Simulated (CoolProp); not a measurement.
A single-stage vapour-compression cycle with CF3OCH3 (HFE-143m): evaporating at 300.15 K (dew point), condensing at 363.15 K (bubble point), superheat 2 K, subcooling 8 K, compressor efficiency 0.8, no pressure losses. Each further row changes one setting.

Computed with CoolProp (reference Helmholtz-energy equation of state, Akasaka 2012).

```csv
case,cooling COP,pressure ratio,discharge temperature (K),refrigerating effect (kJ/kg),volumetric capacity (kJ/m³)
as stated,2.37,4.47,371.9,89.0,2560
evaporating temperature 305.15 K,2.71,3.88,?,?,3050
condensing temperature 358.15 K,?,?,366.2,98.0,?
subcooling 13 K,2.62,4.47,371.9,98.5,?
superheat 12 K,2.47,4.47,380.3,100.0,2710
compressor efficiency 0.7,2.07,4.47,375.0,89.0,2560
```

Q: Some entries are withheld; supply them.

A: 
- evaporating temperature 305.15 K, discharge temperature (K): 371.5
- evaporating temperature 305.15 K, refrigerating effect (kJ/kg): 91.9
- condensing temperature 358.15 K, cooling COP: 2.77
- condensing temperature 358.15 K, pressure ratio: 4.04
- condensing temperature 358.15 K, volumetric capacity (kJ/m³): 2820
- subcooling 13 K, volumetric capacity (kJ/m³): 2830
